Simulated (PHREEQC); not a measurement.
Part of a PHREEQC output (ion-association model, phreeqc.dat) (species under 1e-09 mol/kgw left out):

```
Initial solution 1.

-----------------------------Solution composition------------------------------

	Elements           Molality       Moles

	F                 4.535e-03   4.535e-03
	S(6)              4.800e-02   4.800e-02
	Tma               3.500e-05   3.500e-05

----------------------------Description of solution----------------------------

                                       pH  =   1.282      Charge balance
                                       pe  =   4.000
    Specific Conductance (µS/cm,  20°C)  = 19229
                        Density (g/cm³)  =   1.00138
                               Volume (L)  =   1.00342
                        Activity of water  =   0.998
                 Ionic strength (mol/kgw)  =   7.683e-02
                       Mass of water (kg)  =   1.000e+00
                 Total alkalinity (eq/kg)  =  -1.005e-01
                       Temperature (°C)  =  20.00
                  Electrical balance (eq)  =   1.704e-17
 Percent error, 100*(Cat-|An|)/(Cat+|An|)  =   0.00
                               Iterations  =  10
                                  Total H  = 1.111129e+02
                                  Total O  = 5.569822e+01

----------------------------Distribution of species----------------------------

                                               Log       Log       Log    mole V
   Species          Molality    Activity  Molality  Activity     Gamma  cm³/mol

   H+              6.242e-02   5.227e-02    -1.205    -1.282    -0.077      0.00
   H2O             5.551e+01   9.980e-01     1.744    -0.001     0.000     18.05
F             4.535e-03
   HF              4.452e-03   4.531e-03    -2.351    -2.344     0.008     12.26
   F-              8.073e-05   6.319e-05    -4.093    -4.199    -0.106     -1.16
   HF2-            1.321e-06   1.054e-06    -5.879    -5.977    -0.098     22.03
S(6)          4.800e-02
   HSO4-           3.362e-02   2.682e-02    -1.473    -1.571    -0.098     40.12
   SO4-2           1.438e-02   5.874e-03    -1.842    -2.231    -0.389     14.68
Tma           3.500e-05
   Tma+            3.500e-05   2.762e-05    -4.456    -4.559    -0.103     (0)

------------------------------Saturation indices-------------------------------

  Phase               SI** log IAP   log K(293 K,   1 atm)

  H2(g)           -10.60    -13.69   -3.09  H2
  H2O(g)           -1.63     -0.00    1.63  H2O
  O2(g)           -63.79    -66.64   -2.85  O2

**For a gas, SI = log10(fugacity). Fugacity = pressure * phi / 1 atm.
  For ideal gases, phi = 1.
```

What share of the F does its main species hold, and what mean charge does dissolved F carry?

HF holds 98 % of the F; over all its species the charge per F is -0.02.

No solid was allowed to form. Species that the database lacks are ignored. (CH3)4N+ isn't in the database: it is added as a free cation with an ion size of 4 Å. Rows of some solids may be left out of the saturation table. The pe isn't typed and stays at its default of 4, so the indices of metals, sulfur and redox gases mean little.
